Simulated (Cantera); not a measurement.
Feed: 1 mol CHF₃, 0.017 mol F₂, 0.08 mol H₂, held at 1498 K and 13300 Pa.

Equilibrium computed with Cantera from the NASA thermochemical tables; the gas is ideal and each condensed phase is pure. Candidate condensed phases: C, C₆H₆, C₇H₈, C₈H₁₈; 95 gas species. Gases not in the tables: C₂F₆ and larger saturated fluorocarbons. The numbers say what is thermodynamically allowed, not how fast it happens.

Base state: HF 0.712, CF₄ 0.288, CF₂ 6.09e-5, CF₃ 1.99e-5 (mole fractions); condensed: C(graphite).

Question: What changes in the equilibrium state with this change: temperature from 1498 K to 3125 K?

Answer: 
```csv
species,before,after
F,6.33e-6,0.432
HF,0.712,0.406
CF₂,6.09e-5,0.0833
CF₄,0.288,5.88e-5
CF,1.02e-9,0.0641
C₃,<1e-9,0.00839
C,<1e-9,0.00119
C₂,<1e-9,0.000874
"C(graphite), mol",0.531,0.497
```
